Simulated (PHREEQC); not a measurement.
## Reverse-osmosis reject: speciation

A made-up water analysis in mg/L, 54 °C, pH 6.51, pe 12.5:

| constituent | mg/L |
|---|---|
| Na | 886 |
| K | 125 |
| Ca | 164 |
| Mg | 203 |
| Cl | 1090 |
| S(6) as SO4 | 2020 |
| Alkalinity as HCO3 | 189 |
| Sr | 175 |
| Cd | 10.6 |

Valence states are taken as typed.

Model: ion-association model, wateq4f.dat, run in PHREEQC.

This is a speciation only: nothing precipitates in the calculation.

Predict the ionic strength, charge-balance error.

ionic strength 0.0817 mol/kgw; charge-balance error -4.3 %.

In which forms is K present?

K+ 95 %, KSO4- 5.3 % of the K.

Saturation is exceeded, for instance for Celestite, Otavite; the values hold only as long as no solid forms. Species that the database lacks are ignored. Away from 25 °C the constants follow the database's enthalpies or fits; those with neither stay at their 25 °C values.
